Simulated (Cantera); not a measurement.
## Reactions in the system F-H-K-S

Cantera with NASA thermochemical tables; ideal gases at 1 bar, condensed phases pure. Values are per mole of reaction as written; species without (g) are pure solids or liquids, kept so even where they would boil at 1 bar.

2 SF6(g) + 3 H2(g) + 6 K(g) ⇌ 6 KHF2 + S2(g)

| T (K) | ΔH° (kJ) | ΔS° (J/K) | ΔG° (kJ) | log10 K | condensed phases |
|---|---|---|---|---|---|
| 450 | -3536.7 | -1042.0 | -3067.8 | 356.10 | KHF2(s) |
| 500 | -3461.9 | -882.9 | -3020.4 | 315.54 | KHF2(s) |
| 550 | -3413.0 | -788.0 | -2979.7 | 282.98 | KHF2(l) |
| 600 | -3403.9 | -772.1 | -2940.7 | 256.00 | KHF2(l) |
| 650 | -3395.2 | -758.1 | -2902.4 | 233.24 | KHF2(l) |
| 700 | -3386.6 | -745.4 | -2864.8 | 213.77 | KHF2(l) |
| 750 | -3378.3 | -733.9 | -2827.8 | 196.94 | KHF2(l) |
| 800 | -3370.2 | -723.4 | -2791.4 | 182.26 | KHF2(l) |
| 850 | -3362.2 | -713.7 | -2755.5 | 169.33 | KHF2(l) |
| 900 | -3354.4 | -704.8 | -2720.0 | 157.86 | KHF2(l) |
| 950 | -3346.7 | -696.5 | -2685.0 | 147.63 | KHF2(l) |

2 K + H2(g) + 4 F(g) ⇌ 2 KHF2

```json
[
 {"T (K)": "450", "ΔH° (kJ)": "-2186.9", "ΔS° (J/K)": "-706.7", "ΔG° (kJ)": "-1868.9", "log10 K": "216.93", "condensed phases": "K(l), KHF2(s)"},
 {"T (K)": "500", "ΔH° (kJ)": "-2163.8", "ΔS° (J/K)": "-657.5", "ΔG° (kJ)": "-1835.0", "log10 K": "191.70", "condensed phases": "K(l), KHF2(s)"},
 {"T (K)": "550", "ΔH° (kJ)": "-2149.2", "ΔS° (J/K)": "-629.0", "ΔG° (kJ)": "-1803.2", "log10 K": "171.25", "condensed phases": "K(l), KHF2(l)"},
 {"T (K)": "600", "ΔH° (kJ)": "-2147.6", "ΔS° (J/K)": "-626.2", "ΔG° (kJ)": "-1771.8", "log10 K": "154.25", "condensed phases": "K(l), KHF2(l)"},
 {"T (K)": "650", "ΔH° (kJ)": "-2145.9", "ΔS° (J/K)": "-623.6", "ΔG° (kJ)": "-1740.6", "log10 K": "139.87", "condensed phases": "K(l), KHF2(l)"},
 {"T (K)": "700", "ΔH° (kJ)": "-2144.2", "ΔS° (J/K)": "-621.1", "ΔG° (kJ)": "-1709.5", "log10 K": "127.56", "condensed phases": "K(l), KHF2(l)"},
 {"T (K)": "750", "ΔH° (kJ)": "-2142.5", "ΔS° (J/K)": "-618.7", "ΔG° (kJ)": "-1678.5", "log10 K": "116.90", "condensed phases": "K(l), KHF2(l)"},
 {"T (K)": "800", "ΔH° (kJ)": "-2140.8", "ΔS° (J/K)": "-616.5", "ΔG° (kJ)": "-1647.6", "log10 K": "107.58", "condensed phases": "K(l), KHF2(l)"},
 {"T (K)": "850", "ΔH° (kJ)": "-2139.1", "ΔS° (J/K)": "-614.5", "ΔG° (kJ)": "-1616.8", "log10 K": "99.36", "condensed phases": "K(l), KHF2(l)"},
 {"T (K)": "900", "ΔH° (kJ)": "-2137.4", "ΔS° (J/K)": "-612.5", "ΔG° (kJ)": "-1586.2", "log10 K": "92.06", "condensed phases": "K(l), KHF2(l)"},
 {"T (K)": "950", "ΔH° (kJ)": "-2135.8", "ΔS° (J/K)": "-610.8", "ΔG° (kJ)": "-1555.6", "log10 K": "85.53", "condensed phases": "K(l), KHF2(l)"}
]
```
